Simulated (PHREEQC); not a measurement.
# Brine (model solution)

Consider water at 25 °C with 0.35 mol/kgw MgSO4. Closed to the air; pH follows from the charge balance.

The numbers come from PHREEQC with the Pitzer model, pitzer.dat.

**Question.** Give the saturation index SI = log(IAP/K) of Epsomite (MgSO4:7H2O), Kieserite (MgSO4:H2O), Hexahydrite (MgSO4:6H2O), Brucite (Mg(OH)2), before anything precipitates. Which could form?

**Answer.** Epsomite -1.15; Kieserite -2.72; Hexahydrite -1.43; Brucite -4.98. All of them are undersaturated.

A positive SI says that a solid can form, not how fast.
